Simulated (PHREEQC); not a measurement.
0.095 g of hydrous ferric oxide (600 m²/g; 0.2 weak and 0.005 strong sites per Fe, Dzombak-Morel constants, diffuse double layer) in 1 kg of water with 0.3 mol/kgw of an inert sodium salt and 0.00038 mmol/kgw PbCl2 and 0.0064 mmol/kgw CdCl2, at 25 °C; the pH is set by adding NaOH or the inert anion's acid. O2 is buffered at 0.21 atm. The system is closed to CO2. Precipitation was switched off in this run.

Equilibrium calculation in PHREEQC: ion-association model, wateq4f.dat.

Task: Predict surface charge σ (C/m²) at pH = 3, 4.33, 7.67, 9, 9.67.

Result: 
```
pH    surface charge σ (C/m²)
----  -----------------------
3                       0.368
4.33                    0.331
7.67                    0.027
9                      -0.047
9.67                   -0.096
```

The oxide is taken as insoluble; below pH 4 it would dissolve.
